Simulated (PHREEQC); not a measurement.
PHREEQC input (Pitzer model, pitzer.dat):

```
SOLUTION 1
  temp 50
  units mol/kgw
  pH 7 charge
  Cl 5.7
  Na 5.26
  S(6) 0.18
  Mg 0.4
END
```

Output (species under 1e-10 mol/kgw left out):

```
Initial solution 1.

-----------------------------Solution composition------------------------------

	Elements           Molality       Moles

	Cl                5.700e+00   5.700e+00
	Mg                4.000e-01   4.000e-01
	Na                5.260e+00   5.260e+00
	S(6)              1.800e-01   1.800e-01

----------------------------Description of solution----------------------------

                                       pH  =   5.306      Charge balance
                                       pe  =   4.000
    Specific Conductance (µS/cm,  50°C)  = 341268
                        Density (g/cm³)  =   1.18913
                               Volume (L)  =   1.13531
                        Activity of water  =   0.763
                 Ionic strength (mol/kgw)  =   6.640e+00
                       Mass of water (kg)  =   1.000e+00
                 Total alkalinity (eq/kg)  =  -1.138e-16
                       Temperature (°C)  =  50.00
                  Electrical balance (eq)  =  -1.665e-14
 Percent error, 100*(Cat-|An|)/(Cat+|An|)  =  -0.00
                               Iterations  =  15
                         Gamma iterations  =   6
                      Osmotic coefficient  =   1.30034
                         Density of water  =   0.98803
                                  Total H  = 1.110124e+02
                                  Total O  = 5.622622e+01

----------------------------Distribution of species----------------------------

                                                    MacInnes  MacInnes
                                MacInnes       Log       Log       Log    mole V
   Species          Molality    Activity  Molality  Activity     Gamma  cm³/mol

   H+              8.386e-07   4.942e-06    -6.076    -5.306     0.770      0.00
   OH-             3.534e-08   8.453e-09    -7.452    -8.073    -0.621      6.48
   H2O             5.551e+01   7.631e-01     1.744    -0.117     0.000     18.23
Cl            5.700e+00
   Cl-             5.700e+00   3.685e+00     0.756     0.566    -0.189     20.48
Mg            4.000e-01
   Mg+2            4.000e-01   1.246e+00    -0.398     0.096     0.494    -18.20
   MgOH+           3.885e-06   2.237e-06    -5.411    -5.650    -0.240     (0)
Na            5.260e+00
   Na+             5.260e+00   8.416e+00     0.721     0.925     0.204      1.67
S(6)          1.800e-01
   SO4-2           1.800e-01   1.236e-03    -0.745    -2.908    -2.163     27.46
   HSO4-           3.082e-06   1.199e-06    -5.511    -5.921    -0.410     43.36

------------------------------Saturation indices-------------------------------

  Phase               SI** log IAP   log K(323 K,   1 atm)

  Bischofite       -3.76      0.52    4.28  MgCl2:6H2O
  Brucite          -5.45    -16.05  -10.60  Mg(OH)2
  Epsomite         -1.94     -3.63   -1.69  MgSO4:7H2O
  H2O(g)           -1.03     -0.12    0.92  H2O
  Halite           -0.12      1.49    1.62  NaCl
  Hexahydrite      -1.88     -3.52   -1.64  MgSO4:6H2O
  Kieserite        -2.16     -2.93   -0.77  MgSO4:H2O
  Leonhardite      -2.39     -3.28   -0.89  MgSO4:4H2O
  MgCl2_2H2O      -11.64      0.99   12.64  MgCl2:2H2O
  MgCl2_4H2O       -5.72      0.76    6.47  MgCl2:4H2O
  Mirabilite       -1.87     -2.23   -0.36  Na2SO4:10H2O
  Pentahydrite     -2.11     -3.40   -1.28  MgSO4:5H2O
  Thenardite       -0.64     -1.06   -0.42  Na2SO4

**For a gas, SI = log10(fugacity). Fugacity = pressure * phi / 1 atm.
  For ideal gases, phi = 1.
```

No solid was allowed to form. Complexes and solids missing from the database can't appear. Constants without temperature data keep their 25 °C values here. Rows of some solids may be left out of the saturation table. The pe isn't typed and stays at its default of 4, so the indices of metals, sulfur and redox gases mean little. Solids whose constants lack an enthalpy keep their 25 °C log K in the table.
